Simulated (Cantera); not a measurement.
**SiO2 + C + N2 (carbothermic reduction)**

Charge: 1 mol SiO2, a varied amount of C, 0.13 mol N2, equilibrated at 7400 Pa.

Cantera equilibrium calculation (NASA polynomials, part measured and part estimated; ideal gas, pure solids and liquids). Candidate condensed phases: C, Si, SiC, SiO2, Si2N2O, Si3N4; 34 gas species. N2 is the only nitrogen source here; it is nearly inert below about 1500 K, so the nitride shown seldom forms there in practice. Mutual solubility and eutectic melting of coexisting phases are not modelled. The tables hold silica as quartz up to 1696 K and as liquid above; real silica turns to tridymite and cristobalite and melts near 1996 K. The numbers say what is thermodynamically allowed, not how fast it happens.

Task: Map the stable condensed phases over T = 1350, 1450, 1550, 1650, 1750, 1850, 1950, 2050, 2150, 2250, 2350, 2450 K and n(C) in mol = 0.31, 0.61, 0.9, 1.2, 1.5, 1.8, 2.1, 2.4.

Result: 
```
T in K \ n(C) in mol
         0.31 0.61  0.9  1.2  1.5  1.8  2.1  2.4
   2450     A    A    A    B    C    D    D    D
   2350     A    A    A    C    D    D    D    D
   2250     A    A    A    D    D    D    D    D
   2150     A    A    A    D    D    D    D    D
   2050     A    A    A    D    D    D    D    D
   1950     A    A    A    D    D    D    D    D
   1850     E    E    E    F    F    F    F    D
   1750     E    G    G    G    G    G    G    F
   1650     E    G    G    G    G    G    G    G
   1550     E    H    H    H    H    H    H    H
   1450     H    H    H    H    H    H    H    H
   1350     H    H    H    H    H    H    H    H
```
A: SiO2; B: Si; C: Si + SiC; D: SiC; E: SiO2 + Si2N2O; F: SiC + Si2N2O; G: SiC + SiO2 + Si2N2O; H: C + SiO2 + Si2N2O.
